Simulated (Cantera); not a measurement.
Input: 1 mol C2F6, 0.086 mol HCl, 0.59 mol H2, equilibrated at 2523 K and 13300 Pa.

Method: chemical equilibrium by Gibbs-energy minimisation in Cantera with the NASA 1993 tables (ideal gas, pure condensed phases). Candidate condensed phases: C, C6H6, C7H8, C8H18; 118 gas species. The feed counts by its element totals alone. The tables' values for C2F4 are old estimates; treat these amounts as uncertain. Gases not in the tables: C2F6 and larger saturated fluorocarbons. Rates play no part.

Base state: HF 0.356, CF2 0.320, F 0.157, CF4 0.121, Cl 0.0239, CF3 0.0160, CF 0.00551, HCl 0.000170 (mole fractions); condensed: C(graphite).

Question: What changes in the equilibrium state with this change: H2 from 0.59 to 0.1 mol?

Answer: 
```csv
species,before,after
CF2,0.320,0.433
CF4,0.121,0.221
F,0.157,0.183
HF,0.356,0.101
CF3,0.0160,0.0252
Cl,0.0239,0.0301
H,2.91e-5,7.07e-6
HCl,0.000170,5.21e-5
CClF3,3.63e-5,7.20e-5
C2F4,2.25e-5,4.13e-5
"C(graphite), mol",0.359,0.0553
```

Question: What changes in the equilibrium state with this change: HCl from 0.086 to 2.8 mol?

Answer: 
```
species             before     after
----------------  --------  --------
HF                   0.356     0.490
Cl                  0.0239     0.340
F                    0.157    0.0759
CF2                  0.320    0.0744
CF4                  0.121   0.00651
CF3                 0.0160   0.00179
Cl2                5.83e-6   0.00118
C2Cl2              5.29e-8   1.07e-5
HCl               0.000170   0.00691
C2F4               2.25e-5   1.22e-6
ClF                6.34e-5  0.000434
C(graphite), mol     0.359      1.32
```
